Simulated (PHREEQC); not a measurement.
Predominance of As at 25 °C: total As 6e-06 mol/kgw, in an inert sodium salt; pH is set by adding NaOH or an inert acid, and the ionic strength runs from 0.0010 to 0.14 mol/kgw over the map. No CO2 enters from the air. The second axis is pe, inside the stability field of water, with full redox equilibrium. Solids allowed: Arsenolite, As_native. Others were left out.  Each point names the form that holds most of the As.

Computed with PHREEQC (ion-association model, wateq4f.dat).

Question: At pe = 12.5, how does the predominant form change with pH (grid from 1 to 7, step 1)?

Answer: H3AsO4 (aq) at pH 1 to 2; H2AsO4- at pH 3 to 7.

Question: At pe = -2.5, how does the predominant form change with pH (grid from 3 to 13, step 1)?

Answer: As_native (solid) at pH 3 to 4; H3AsO3 (aq) at pH 5 to 8; HAsO4-2 at pH 9 to 11; AsO4-3 at pH 12 to 13.

Phases and species missing from the database can't appear, and slow reactions may keep a real system off this map.
